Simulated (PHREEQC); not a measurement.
Part of a PHREEQC output (ion-association model, wateq4f.dat) (species under 1e-09 mol/kgw left out):

```
Initial solution 1.

-----------------------------Solution composition------------------------------

	Elements           Molality       Moles

	Cl                2.610e-01   2.610e-01
	Cu(2)             5.000e-04   5.000e-04
	N(5)              1.520e-01   1.520e-01
	Na                1.040e-02   1.040e-02
	Pb                7.600e-02   7.600e-02
	S(6)              5.200e-03   5.200e-03

----------------------------Description of solution----------------------------

                                       pH  =   0.700      Charge balance
                                       pe  =   4.000
                        Activity of water  =   0.988
                 Ionic strength (mol/kgw)  =   3.829e-01
                       Mass of water (kg)  =   1.000e+00
                 Total alkalinity (eq/kg)  =  -2.600e-01
                       Temperature (°C)  =   5.00
                  Electrical balance (eq)  =  -2.272e-11
 Percent error, 100*(Cat-|An|)/(Cat+|An|)  =  -0.00
                               Iterations  =  14
                                  Total H  = 1.112724e+02
                                  Total O  = 5.598302e+01

----------------------------Distribution of species----------------------------

                                               Log       Log       Log    mole V
   Species          Molality    Activity  Molality  Activity     Gamma  cm³/mol

   H+              2.563e-01   1.995e-01    -0.591    -0.700    -0.109      0.00
   H2O             5.551e+01   9.881e-01     1.744    -0.005     0.000     18.02
Cl            2.610e-01
   Cl-             2.119e-01   1.421e-01    -0.674    -0.847    -0.174     (0)
   PbCl+           3.119e-02   2.300e-02    -1.506    -1.638    -0.132     (0)
   PbCl2           7.079e-03   7.731e-03    -2.150    -2.112     0.038     (0)
   PbCl3-          1.036e-03   7.644e-04    -2.985    -3.117    -0.132     (0)
   PbCl4-2         1.489e-04   4.407e-05    -3.827    -4.356    -0.529     (0)
   CuCl+           2.589e-05   1.753e-05    -4.587    -4.756    -0.169     (0)
   CuCl2           9.713e-07   1.061e-06    -6.013    -5.974     0.038     (0)
Cu(2)         5.000e-04
   Cu+2            4.690e-04   1.310e-04    -3.329    -3.883    -0.554     (0)
   CuCl+           2.589e-05   1.753e-05    -4.587    -4.756    -0.169     (0)
   CuSO4           4.106e-06   4.484e-06    -5.387    -5.348     0.038     (0)
   CuCl2           9.713e-07   1.061e-06    -6.013    -5.974     0.038     (0)
N(5)          1.520e-01
   NO3-            1.395e-01   8.994e-02    -0.855    -1.046    -0.191     (0)
   PbNO3+          1.248e-02   9.206e-03    -1.904    -2.036    -0.132     (0)
Na            1.040e-02
   Na+             1.039e-02   7.516e-03    -1.983    -2.124    -0.141     (0)
   NaSO4-          8.960e-06   6.394e-06    -5.048    -5.194    -0.147     (0)
Pb            7.600e-02
   PbCl+           3.119e-02   2.300e-02    -1.506    -1.638    -0.132     (0)
   Pb+2            2.337e-02   6.920e-03    -1.631    -2.160    -0.529     (0)
   PbNO3+          1.248e-02   9.206e-03    -1.904    -2.036    -0.132     (0)
   PbCl2           7.079e-03   7.731e-03    -2.150    -2.112     0.038     (0)
   PbCl3-          1.036e-03   7.644e-04    -2.985    -3.117    -0.132     (0)
   PbSO4           6.929e-04   7.567e-04    -3.159    -3.121     0.038     (0)
   PbCl4-2         1.489e-04   4.407e-05    -3.827    -4.356    -0.529     (0)
   Pb(SO4)2-2      2.608e-06   7.722e-07    -5.584    -6.112    -0.529     (0)
   Pb2OH+3         1.601e-09   1.035e-10    -8.796    -9.985    -1.189     (0)
S(6)          5.200e-03
   HSO4-           3.669e-03   2.536e-03    -2.435    -2.596    -0.160     (0)
   SO4-2           8.199e-04   1.945e-04    -3.086    -3.711    -0.625     (0)
   PbSO4           6.929e-04   7.567e-04    -3.159    -3.121     0.038     (0)
   NaSO4-          8.960e-06   6.394e-06    -5.048    -5.194    -0.147     (0)
   CuSO4           4.106e-06   4.484e-06    -5.387    -5.348     0.038     (0)
   Pb(SO4)2-2      2.608e-06   7.722e-07    -5.584    -6.112    -0.529     (0)

------------------------------Saturation indices-------------------------------

  Phase               SI** log IAP   log K(278 K,   1 atm)

  Anglesite         2.03     -5.87   -7.90  PbSO4
  Antlerite       -20.87    -12.58    8.29  Cu3(OH)4SO4
  Atacamite       -14.85     -6.53    8.33  Cu2(OH)3Cl
  Brochantite     -30.41    -15.07   15.34  Cu4(OH)6SO4
  Chalcanthite     -4.90     -7.62   -2.72  CuSO4:5H2O
  Cotunnite         1.21     -3.85   -5.07  PbCl2
  Cu(OH)2         -11.94     -2.49    9.44  Cu(OH)2
  Cu2(OH)3NO3     -16.88     -6.73   10.15  Cu2(OH)3NO3
  CuOCuSO4        -23.49    -10.08   13.40  CuO:CuSO4
  CuSO4           -11.56     -7.59    3.97  CuSO4
  H2(g)            -9.40    -12.46   -3.06  H2
  H2O(g)           -2.07     -0.01    2.06  H2O
  Halite           -4.51     -2.97    1.53  NaCl
  Langite         -33.96    -15.08   18.88  Cu4(OH)6SO4:H2O
  Larnakite        -6.70     -6.64    0.06  PbO:PbSO4
  Litharge        -14.35     -0.77   13.58  PbO
  Massicot        -14.56     -0.77   13.79  PbO
  Melanothallite   -9.96     -5.58    4.38  CuCl2
  Minium          -72.01      7.10   79.11  Pb3O4
  Mirabilite       -5.90     -8.01   -2.11  Na2SO4:10H2O
  O2(g)           -71.68    -74.39   -2.71  O2
  Pb(OH)2          -9.66     -0.77    8.89  Pb(OH)2
  Pb2O(OH)2       -27.74     -1.54   26.20  PbO:Pb(OH)2
  Pb2O3           -53.18      7.86   61.04  Pb2O3
  Pb3O2SO4        -18.89     -7.40   11.49  PbSO4:2PbO
  Pb4(OH)6SO4     -29.28     -8.18   21.10  Pb4(OH)6SO4
  Pb4O3SO4        -32.11     -8.17   23.95  PbSO4:3PbO
  PbMetal         -14.41    -10.16    4.25  Pb
  PbO:0.3H2O      -13.75     -0.77   12.98  PbO:0.33H2O
  Plattnerite     -44.40      8.63   53.03  PbO2
  Tenorite        -10.91     -2.49    8.42  CuO
  Thenardite       -7.81     -7.96   -0.15  Na2SO4

**For a gas, SI = log10(fugacity). Fugacity = pressure * phi / 1 atm.
  For ideal gases, phi = 1.
```

Problem. What share of the Cu does its main species hold, and what mean charge does dissolved Cu carry?

Solution. Cu+2 holds 94 % of the Cu; over all its species the charge per Cu is 1.93.

Precipitation was switched off in this run. Saturation is exceeded, for instance for Cotunnite, Anglesite; the values hold only as long as no solid forms. Constants without temperature data keep their 25 °C values here. Rows of some solids may be left out of the saturation table. The pe isn't typed and stays at its default of 4, so the indices of metals, sulfur and redox gases mean little. Solids whose constants lack an enthalpy keep their 25 °C log K in the table.
